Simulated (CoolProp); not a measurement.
The fluid at 293.15 K and 0.125 MPa expands adiabatically to 0.0119 MPa with isentropic efficiency 0.9. The same conditions are run with several fluids, on thermodynamics alone (safety and materials aside).

Model: reference Helmholtz-energy equation of state of each fluid (R1234yf: Lemmon 2022; R1123: Akasaka 2020; dimethyl ether: Wu 2011; c-C4F8 (RC318): Platzer 1990), in CoolProp. The equations of Platzer and Polt are older, rougher fits.

Question: Rank R1234yf, R1123, dimethyl ether, c-C4F8 (RC318) by work (kJ/kg), highest first.

Answer: dimethyl ether (94.3), R1123 (53.7), R1234yf (40.2), c-C4F8 (RC318) (23.7)

| fluid | final temperature (K) | final density (kg/m³) |
|---|---|---|
| R1234yf | 242.5 | 0.676 |
| R1123 | 221.5 | 0.532 |
| dimethyl ether | 218.8 | 0.303 |
| c-C4F8 (RC318) | 259.5 | 1.11 |
